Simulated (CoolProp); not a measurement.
The fluid at 298.15 K and 1.47 MPa (liquid) is heated at constant pressure to 343.5 K. The same conditions are run with several fluids, on thermodynamics alone (safety and materials aside).

Model: reference Helmholtz-energy equation of state of each fluid (R141b: Lemmon 2006; 1,2-dichloroethane: Thol 2015; R1234ze(Z): Akasaka 2019; propylene glycol: Eisenbach 2021; R236FA: Pan 2012), in CoolProp.

Task: Rank R141b, 1,2-dichloroethane, R1234ze(Z), propylene glycol, R236FA by heat (kJ/kg), highest first.

Result: propylene glycol (119), R1234ze(Z) (60.8), 1,2-dichloroethane (59.9), R236FA (58.6), R141b (53.7)

```csv
fluid,final density (kg/m³)
R141b,1140
"1,2-dichloroethane",1180
R1234ze(Z),1100
propylene glycol,998
R236FA,1190
```
